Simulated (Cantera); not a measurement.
Cantera run:

```python
import numpy as np
import cantera as ct

gas_names = """
    O2 H2O
""".split()
cond_names = """
    Fe(c) FeO(s) Fe(OH)2(s) Fe(OH)3(s) Fe2O3(s) Fe3O4(s)
""".split()


# ... load() reads the species with a 1 bar reference pressure and builds the phases ...
species = {s.name: s for s in load("nasa_gas.yaml", gas_names) + load("nasa_condensed.yaml", cond_names)}
T = 1450
g = {n: (s.thermo.h(T) - T * s.thermo.s(T)) / (ct.gas_constant * T * np.log(10)) for n, s in species.items()}
valid = cond_names  # the entries whose range holds T


def stable(la, lb):
    # potentials (over RT ln 10) of the two non-metals from log10 p(O2) and log10 p(H2O) in bar
    mu = {}
    mu["O"] = (g["O2"] + la) / 2
    mu["H"] = (g["H2O"] + lb - 1 * mu["O"]) / 2
    cost = {}
    for n in valid:
        c = species[n].composition
        cost[n] = (g[n] - sum(c.get(e, 0) * m for e, m in mu.items())) / c["Fe"]
    return min(cost, key=cost.get)


results = []
for lb in [0, -0.8, -1.6, -2.4, -3.1, -3.9, -4.7, -5.5, -6.3, -7.1, -7.9, -8.6, -9.4, -10.2, -11]:
    row = [stable(la, lb) for la in [-9, -8.3, -7.6, -6.9, -6.1, -5.4, -4.7, -4, -3.3, -2.6, -1.9, -1.1, -0.4, 0.3, 1]]
    results.append(row)
    print(f"{lb:6.1f}  " + " ".join(f"{valid.index(n):x}" for n in row))
print("key: " + ", ".join(f"{i:x} {n}" for i, n in enumerate(valid)))
```

It prints:

```
   0.0  1 5 5 5 5 5 5 5 5 4 4 4 4 4 4
  -0.8  1 5 5 5 5 5 5 5 5 4 4 4 4 4 4
  -1.6  1 5 5 5 5 5 5 5 5 4 4 4 4 4 4
  -2.4  1 5 5 5 5 5 5 5 5 4 4 4 4 4 4
  -3.1  1 5 5 5 5 5 5 5 5 4 4 4 4 4 4
  -3.9  1 5 5 5 5 5 5 5 5 4 4 4 4 4 4
  -4.7  1 5 5 5 5 5 5 5 5 4 4 4 4 4 4
  -5.5  1 5 5 5 5 5 5 5 5 4 4 4 4 4 4
  -6.3  1 5 5 5 5 5 5 5 5 4 4 4 4 4 4
  -7.1  1 5 5 5 5 5 5 5 5 4 4 4 4 4 4
  -7.9  1 5 5 5 5 5 5 5 5 4 4 4 4 4 4
  -8.6  1 5 5 5 5 5 5 5 5 4 4 4 4 4 4
  -9.4  1 5 5 5 5 5 5 5 5 4 4 4 4 4 4
 -10.2  1 5 5 5 5 5 5 5 5 4 4 4 4 4 4
 -11.0  1 5 5 5 5 5 5 5 5 4 4 4 4 4 4
key: 0 Fe(c), 1 FeO(s), 2 Fe(OH)2(s), 3 Fe(OH)3(s), 4 Fe2O3(s), 5 Fe3O4(s)
```

Standard-state values (1 bar) from the NASA 1993 polynomials, evaluated with Cantera. FeO: taken at fixed stoichiometry.
